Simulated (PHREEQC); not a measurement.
Dissolve 0.0055 mol KOH, 3e-07 mol H4SiO4 and 6e-05 mol CuSO4 per kg of water at 25 °C. Closed to the air; pH follows from the charge balance.

Equilibrium calculation in PHREEQC: ion-association model, wateq4f.dat.

Give the saturation index SI = log(IAP/K) of Quartz (SiO2), Tenorite (CuO), Chalcedony (SiO2), Brochantite (Cu4(OH)6SO4), SiO2(a) (SiO2), before anything precipitates. Which could form?

Quartz -4.46; Tenorite +1.82; Chalcedony -4.89; Brochantite -5.33; SiO2(a) -5.73. Supersaturated: Tenorite. (pH 11.70.)

The database's constant for dissolved Cu(OH)2 is higher than later reviews accept.
